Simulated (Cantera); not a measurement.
# Equilibrium for titanium nitride, carbide and oxide coatings: Ti(NMe2)4 + C3H8

Charge: 1 mol Ti(NMe2)4, 0.067 mol C3H8, held at 0.740 bar.

Method: chemical equilibrium by Gibbs-energy minimisation in Cantera with the NASA 1993 tables (ideal gas, pure condensed phases). Candidate condensed phases: C, C6H6, C7H8, C8H18, Ti, TiC, TiN; 93 gas species. The feed counts by its element totals alone. TiN, TiC: taken at fixed stoichiometry. Condensed phases not in the tables: solid solutions among these carbides, nitrides and lower oxides. Equilibrium is a limit: real reactors are often held back by kinetics, nucleation or transport.

From 852 °C to 1302 °C the condensed part is C(graphite) + TiN(s). From 1452 °C to 1752 °C the condensed part is C(graphite) + TiC(s).

| T (°C) | x H2 | x N2 | x CH4 | x HCN | x H | x C2H2 (acetylene) | n C(graphite) | n TiN(s) | n TiC(s) |
|---|---|---|---|---|---|---|---|---|---|
| 852 | 0.873 | 0.111 | 0.0163 | 9.54e-6 | 4.83e-8 | 2.01e-8 | 7.98 | 1.00 | 0 |
| 1002 | 0.885 | 0.109 | 0.00537 | 5.07e-5 | 8.06e-7 | 3.40e-7 | 8.13 | 1.00 | 0 |
| 1152 | 0.888 | 0.109 | 0.00220 | 0.000189 | 7.47e-6 | 3.13e-6 | 8.17 | 1.00 | 0 |
| 1302 | 0.890 | 0.109 | 0.00106 | 0.000544 | 4.56e-5 | 1.88e-5 | 8.18 | 1.00 | 0 |
| 1452 | 0.858 | 0.139 | 0.000544 | 0.00145 | 0.000200 | 7.91e-5 | 7.17 | 0 | 1.00 |
| 1602 | 0.857 | 0.139 | 0.000329 | 0.00301 | 0.000705 | 0.000272 | 7.14 | 0 | 1.00 |
| 1752 | 0.854 | 0.137 | 0.000215 | 0.00556 | 0.00207 | 0.000773 | 7.09 | 0 | 1.00 |
x: gas mole fraction; n: condensed amount in mol.
